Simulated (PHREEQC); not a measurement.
PHREEQC input (ion-association model with the Davies equation for every ion, phreeqc.dat):

```
SOLUTION 1
  temp 67
  units mol/kgw
  pH 7 charge
  Br 2.2
  Li 2.2
  S(6) 0.15
  Na 0.3
  Si 3.5e-05
END
```

Output (species under 1e-10 mol/kgw left out):

```
Initial solution 1.

-----------------------------Solution composition------------------------------

	Elements           Molality       Moles

	Br                2.200e+00   2.200e+00
	Li                2.200e+00   2.200e+00
	Na                3.000e-01   3.000e-01
	S(6)              1.500e-01   1.500e-01
	Si                3.500e-05   3.500e-05

----------------------------Description of solution----------------------------

                                       pH  =   6.737      Charge balance
                                       pe  =   4.000
    Specific Conductance (µS/cm,  67°C)  = 263617
                        Density (g/cm³)  =   1.12311
                               Volume (L)  =   1.07947
                        Activity of water  =   0.920
                 Ionic strength (mol/kgw)  =   2.365e+00
                       Mass of water (kg)  =   1.000e+00
                 Total alkalinity (eq/kg)  =  -1.666e-16
                       Temperature (°C)  =  67.00
                  Electrical balance (eq)  =   2.029e-12
 Percent error, 100*(Cat-|An|)/(Cat+|An|)  =   0.00
                               Iterations  =   5
                                  Total H  = 1.110126e+02
                                  Total O  = 5.610636e+01

----------------------------Distribution of species----------------------------

                                               Log       Log       Log    mole V
   Species          Molality    Activity  Molality  Activity     Gamma  cm³/mol

   OH-             6.122e-07   6.988e-07    -6.213    -6.156     0.057      0.56
   H+              1.605e-07   1.832e-07    -6.794    -6.737     0.057      0.00
   H2O             5.551e+01   9.200e-01     1.744    -0.036     0.000     18.39
Br            2.200e+00
   Br-             2.200e+00   2.511e+00     0.342     0.400     0.057     26.62
Li            2.200e+00
   Li+             2.081e+00   2.375e+00     0.318     0.376     0.057     -0.59
   LiSO4-          1.192e-01   1.361e-01    -0.924    -0.866     0.057     (0)
Na            3.000e-01
   Na+             2.770e-01   3.162e-01    -0.558    -0.500     0.057      1.15
   NaSO4-          2.302e-02   2.627e-02    -1.638    -1.580     0.057     27.64
S(6)          1.500e-01
   LiSO4-          1.192e-01   1.361e-01    -0.924    -0.866     0.057     (0)
   NaSO4-          2.302e-02   2.627e-02    -1.638    -1.580     0.057     27.64
   SO4-2           7.734e-03   1.313e-02    -2.112    -1.882     0.230     24.27
   HSO4-           5.832e-07   6.656e-07    -6.234    -6.177     0.057     43.12
Si            3.500e-05
   H4SiO4          3.487e-05   6.011e-05    -4.458    -4.221     0.237     49.80
   H3SiO4-         1.315e-07   1.501e-07    -6.881    -6.824     0.057     29.91

------------------------------Saturation indices-------------------------------

  Phase               SI** log IAP   log K(340 K,   1 atm)

  Chalcedony       -1.02     -4.15   -3.12  SiO2
  H2(g)           -21.65    -24.78   -3.14  H2
  H2O(g)           -0.61     -0.04    0.57  H2O
  O2(g)           -27.92    -31.01   -3.08  O2
  Quartz           -0.71     -4.15   -3.44  SiO2
  SiO2(a)          -1.74     -4.15   -2.41  SiO2

**For a gas, SI = log10(fugacity). Fugacity = pressure * phi / 1 atm.
  For ideal gases, phi = 1.
```

No solid was allowed to form. Caution: at this ionic strength the ion-association model is outside its range; a Pitzer model would be the better tool where its parameters exist. Away from 25 °C the constants follow the database's enthalpies or fits; those with neither stay at their 25 °C values. Rows of some solids may be left out of the saturation table. The pe isn't typed and stays at its default of 4, so the indices of metals, sulfur and redox gases mean little. The printed conductance leaves out ions that have no diffusion coefficient in the database. Solids whose constants lack an enthalpy keep their 25 °C log K in the table.
